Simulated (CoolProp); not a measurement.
The fluid at 296.7 K and 0.758 MPa is throttled through a valve to 0.11 MPa with no heat exchange. The same conditions are run with several fluids, on thermodynamics alone (safety and materials aside).

Values from CoolProp's reference Helmholtz-energy equation of state of each fluid (sulfur dioxide: Gao 2016; R365MFC: Lemmon 2016; R1336mzz(Z): McLinden 2020; acetone: Lemmon 2006; n-nonane: Lemmon 2006).

```json
[
 {"fluid": "sulfur dioxide", "temperature change (K)": "-31.7", "final phase": "two-phase, vapour fraction 0.113", "final density (kg/m³)": "___"},
 {"fluid": "R365MFC", "temperature change (K)": "+0.2", "final phase": "liquid", "final density (kg/m³)": "___"},
 {"fluid": "R1336mzz(Z)", "temperature change (K)": "+0.2", "final phase": "liquid", "final density (kg/m³)": "___"},
 {"fluid": "acetone", "temperature change (K)": "+0.2", "final phase": "liquid", "final density (kg/m³)": "___"},
 {"fluid": "n-nonane", "temperature change (K)": "___", "final phase": "liquid", "final density (kg/m³)": "715"}
]
```

Fill in the missing entries.


- sulfur dioxide, final density (kg/m³): 28.7
- R365MFC, final density (kg/m³): 1260
- R1336mzz(Z), final density (kg/m³): 1370
- acetone, final density (kg/m³): 786
- n-nonane, temperature change (K): +0.3
